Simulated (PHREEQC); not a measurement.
Part of a PHREEQC output (ion-association model, wateq4f.dat) (species under 1e-09 mol/kgw left out):

```
Initial solution 1.

-----------------------------Solution composition------------------------------

	Elements           Molality       Moles

	Cl                2.200e-01   2.200e-01
	Cu(2)             3.400e-01   3.400e-01
	Na                2.200e-01   2.200e-01
	S(6)              3.403e-01   3.403e-01

----------------------------Description of solution----------------------------

                                       pH  =   4.005      Charge balance
                                       pe  =   4.000
                        Activity of water  =   0.985
                 Ionic strength (mol/kgw)  =   8.371e-01
                       Mass of water (kg)  =   1.000e+00
                 Total alkalinity (eq/kg)  =  -6.000e-04
                       Temperature (°C)  =  50.00
                  Electrical balance (eq)  =   2.129e-13
 Percent error, 100*(Cat-|An|)/(Cat+|An|)  =   0.00
                               Iterations  =  11
                                  Total H  = 1.110135e+02
                                  Total O  = 5.686766e+01

----------------------------Distribution of species----------------------------

                                               Log       Log       Log    mole V
   Species          Molality    Activity  Molality  Activity     Gamma  cm³/mol

   H+              1.337e-04   9.897e-05    -3.874    -4.005    -0.131      0.00
   H2O             5.551e+01   9.848e-01     1.744    -0.007     0.000     18.23
Cl            2.200e-01
   Cl-             1.740e-01   1.038e-01    -0.759    -0.984    -0.224     (0)
   CuCl+           4.294e-02   2.584e-02    -1.367    -1.588    -0.221     (0)
   CuCl2           1.525e-03   1.849e-03    -2.817    -2.733     0.084     (0)
   CuCl3-          1.703e-06   1.025e-06    -5.769    -5.989    -0.221     (0)
   CuCl4-2         5.429e-09   9.097e-10    -8.265    -9.041    -0.776     (0)
Cu(2)         3.400e-01
   CuSO4           1.482e-01   1.797e-01    -0.829    -0.745     0.084     (0)
   Cu+2            1.471e-01   2.988e-02    -0.832    -1.525    -0.692     (0)
   CuCl+           4.294e-02   2.584e-02    -1.367    -1.588    -0.221     (0)
   CuCl2           1.525e-03   1.849e-03    -2.817    -2.733     0.084     (0)
   Cu2(OH)2+2      1.166e-04   3.821e-05    -3.933    -4.418    -0.485     (0)
   CuOH+           4.941e-06   2.974e-06    -5.306    -5.527    -0.221     (0)
   CuCl3-          1.703e-06   1.025e-06    -5.769    -5.989    -0.221     (0)
   Cu(OH)2         5.098e-08   6.182e-08    -7.293    -7.209     0.084     (0)
   CuCl4-2         5.429e-09   9.097e-10    -8.265    -9.041    -0.776     (0)
Na            2.200e-01
   Na+             1.905e-01   1.324e-01    -0.720    -0.878    -0.158     (0)
   NaSO4-          2.954e-02   1.929e-02    -1.530    -1.715    -0.185     (0)
S(6)          3.403e-01
   SO4-2           1.619e-01   2.511e-02    -0.791    -1.600    -0.809     (0)
   CuSO4           1.482e-01   1.797e-01    -0.829    -0.745     0.084     (0)
   NaSO4-          2.954e-02   1.929e-02    -1.530    -1.715    -0.185     (0)
   HSO4-           7.046e-04   4.381e-04    -3.152    -3.358    -0.206     (0)

------------------------------Saturation indices-------------------------------

  Phase               SI** log IAP   log K(323 K,   1 atm)

  Antlerite         1.53      9.82    8.29  Cu3(OH)4SO4
  Atacamite         1.68      7.96    6.28  Cu2(OH)3Cl
  Brochantite       0.95     16.29   15.34  Cu4(OH)6SO4
  Chalcanthite     -0.60     -3.16   -2.56  CuSO4:5H2O
  Cu(OH)2          -1.30      6.47    7.78  Cu(OH)2
  CuOCuSO4         -6.16      3.35    9.51  CuO:CuSO4
  CuSO4            -5.11     -3.12    1.98  CuSO4
  H2(g)           -16.01    -19.26   -3.25  H2
  H2O(g)           -0.92     -0.01    0.91  H2O
  Halite           -3.50     -1.86    1.63  NaCl
  Langite           1.74     16.28   14.54  Cu4(OH)6SO4:H2O
  Melanothallite   -6.52     -3.49    3.03  CuCl2
  Mirabilite       -3.39     -3.42   -0.04  Na2SO4:10H2O
  O2(g)           -43.40    -46.43   -3.03  O2
  Tenorite         -0.28      6.48    6.76  CuO
  Thenardite       -3.14     -3.36   -0.21  Na2SO4

**For a gas, SI = log10(fugacity). Fugacity = pressure * phi / 1 atm.
  For ideal gases, phi = 1.
```

Q: What share of the Cl does its main species hold, and what mean charge does dissolved Cl carry?

A: Cl- holds 79 % of the Cl; over all its species the charge per Cl is -0.60.

No solid was allowed to form. Examples of supersaturated solids here: Atacamite. Others may be too. Caution: at this ionic strength the ion-association model is outside its range; a Pitzer model would be the better tool where its parameters exist. Away from 25 °C the constants follow the database's enthalpies or fits; those with neither stay at their 25 °C values. Rows of some solids may be left out of the saturation table. The pe isn't typed and stays at its default of 4, so the indices of metals, sulfur and redox gases mean little. Solids whose constants lack an enthalpy keep their 25 °C log K in the table.
